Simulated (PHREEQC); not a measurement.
**Alkaline etch or developer: an equilibrium model**

Consider water at 25 °C with 0.0072 mol/kgw LiOH and 6.3e-05 mol/kgw H4SiO4. Closed to the air; pH follows from the charge balance.

Computed with PHREEQC (ion-association model, phreeqc.dat).

Q: Give the saturation index SI = log(IAP/K) of Chalcedony (SiO2), Quartz (SiO2), before anything precipitates. Which could form?

A: Chalcedony -2.69; Quartz -2.26. All of them are undersaturated. (pH 11.81.)

A positive SI says that a solid can form, not how fast.
